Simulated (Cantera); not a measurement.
Mixture: 9.51 % C₂H₄, 19.0 % O₂, 71.5 % N₂, at 3750 Torr, adiabatic and at constant pressure. Ignition delay is the time to a rise of 400 K.

Model: GRI-Mech 3.0 (53 species, 325 reactions), integrated in Cantera. GRI-Mech 3.0 was tuned for natural gas; its chemistry of ethylene as a main component is partial and can be far from experiment.

Q: Predict: delay at 1175 K; delay at 1275 K; delay at 1375 K; delay at 1475 K; delay at 1575 K; apparent activation energy between 1475 and 1575 K.

A: 
```json
{
 "delay at 1175 K": "1.56 ms",
 "delay at 1275 K": "0.133 ms",
 "delay at 1375 K": "22.7 µs",
 "delay at 1475 K": "9.08 µs",
 "delay at 1575 K": "5.22 µs",
 "apparent activation energy between 1475 and 1575 K": "110 kJ/mol"
}
```
